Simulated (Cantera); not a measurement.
Predominance diagram of Cu at 1725 K against the partial pressures of O₂ and H₂O (log10, bar). Source: NASA polynomial tables (part measured, part estimated), evaluated in Cantera. Candidates: Cu(l), Cu₂O(l). Only these pure phases compete in this equilibrium. 

### Question
Which phase is stable at these pairs, and which metal-bearing vapour leads over it? (-5, -12); (-7, -9); (-16, -11); (-18, -13); (-7, -5); (-19, -5); (-2, -14)

### Answer
| log p(O₂) | log p(H₂O) | phase | chief vapour | log p (bar) |
|---|---|---|---|---|
| -5 | -12 | Cu(l) | Cu | -3.7 |
| -7 | -9 | Cu(l) | Cu | -3.7 |
| -16 | -11 | Cu(l) | Cu | -3.7 |
| -18 | -13 | Cu(l) | Cu | -3.7 |
| -7 | -5 | Cu(l) | Cu | -3.7 |
| -19 | -5 | Cu(l) | Cu | -3.7 |
| -2 | -14 | Cu₂O(l) | Cu | -3.9 |
